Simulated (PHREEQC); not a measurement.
Part of a PHREEQC output (ion-association model, phreeqc.dat) (species under 1e-09 mol/kgw left out):

```
Initial solution 1.

-----------------------------Solution composition------------------------------

	Elements           Molality       Moles

	P                 7.800e-02   7.800e-02

----------------------------Description of solution----------------------------

                                       pH  =   1.706      Charge balance
                                       pe  =   4.000
    Specific Conductance (µS/cm,  25°C)  = 7671
                        Density (g/cm³)  =   1.00128
                               Volume (L)  =   1.00635
                        Activity of water  =   0.998
                 Ionic strength (mol/kgw)  =   2.222e-02
                       Mass of water (kg)  =   1.000e+00
                 Total alkalinity (eq/kg)  =  -7.800e-02
                       Temperature (°C)  =  25.00
                  Electrical balance (eq)  =  -1.240e-13
 Percent error, 100*(Cat-|An|)/(Cat+|An|)  =  -0.00
                               Iterations  =   9
                                  Total H  = 1.112464e+02
                                  Total O  = 5.581822e+01

----------------------------Distribution of species----------------------------

                                               Log       Log       Log    mole V
   Species          Molality    Activity  Molality  Activity     Gamma  cm³/mol

   H+              2.222e-02   1.968e-02    -1.653    -1.706    -0.053      0.00
   H2O             5.551e+01   9.983e-01     1.744    -0.001     0.000     18.07
P             7.800e-02
   H3PO4           5.578e-02   5.606e-02    -1.254    -1.251     0.002     47.41
   H2PO4-          2.222e-02   1.935e-02    -1.653    -1.713    -0.060     33.34
   HPO4-2          1.071e-07   6.104e-08    -6.970    -7.214    -0.244      7.15

------------------------------Saturation indices-------------------------------

  Phase               SI** log IAP   log K(298 K,   1 atm)

  H2(g)           -11.46    -14.56   -3.10  H2
  H2O(g)           -1.50     -0.00    1.50  H2O
  O2(g)           -60.37    -63.26   -2.89  O2

**For a gas, SI = log10(fugacity). Fugacity = pressure * phi / 1 atm.
  For ideal gases, phi = 1.
```

**Question.** What share of the P does its main species hold, and what mean charge does dissolved P carry?

**Answer.** H3PO4 holds 72 % of the P; over all its species the charge per P is -0.28.

Precipitation was switched off in this run. Rows of some solids may be left out of the saturation table. The pe isn't typed and stays at its default of 4, so the indices of metals, sulfur and redox gases mean little.
